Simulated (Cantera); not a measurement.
A perfectly stirred reactor is fed with C₂H₆ : O₂ : N₂ : H₂ = 1 : 5.47 : 21.9 : 0.049 (molar parts), at 17.0 bar; it is adiabatic with a 300 K inlet, and is followed from long to short residence time, starting on the burning branch (τ in s: 0.2, 0.058, 0.016, 0.0046, 0.0013, 0.00036, 0.0001, 2.8e-05, 8e-06).

Model: GRI-Mech 3.0 (53 species, 325 reactions), integrated in Cantera. The pressure lies above the range GRI-Mech 3.0 was tuned for (to about 10 atm).

Q: Predict: blow-out, bracketed by the residence times tried; x(C₂H₆) at τ = 0.200 s; x(O₂) at τ = 0.200 s; x(HCN) at τ = 0.200 s; x(NO) at τ = 0.200 s; x(H₂) at τ = 0.200 s; x(C₂H₆) at τ = 1.30 ms; x(O₂) at τ = 1.30 ms; x(HCN) at τ = 1.30 ms; x(NO) at τ = 1.30 ms; x(H₂) at τ = 1.30 ms.

A: 
- blow-out, bracketed by the residence times tried = burning at 0.360 ms, out at 0.100 ms
- x(C₂H₆) at τ = 0.200 s = 3.30e-7
- x(O₂) at τ = 0.200 s = 0.0673
- x(HCN) at τ = 0.200 s = 1.20e-9
- x(NO) at τ = 0.200 s = 1.06e-5
- x(H₂) at τ = 0.200 s = 4.93e-6
- x(C₂H₆) at τ = 1.30 ms = 1.92e-5
- x(O₂) at τ = 1.30 ms = 0.0686
- x(HCN) at τ = 1.30 ms = 1.20e-8
- x(NO) at τ = 1.30 ms = 3.36e-6
- x(H₂) at τ = 1.30 ms = 0.000112
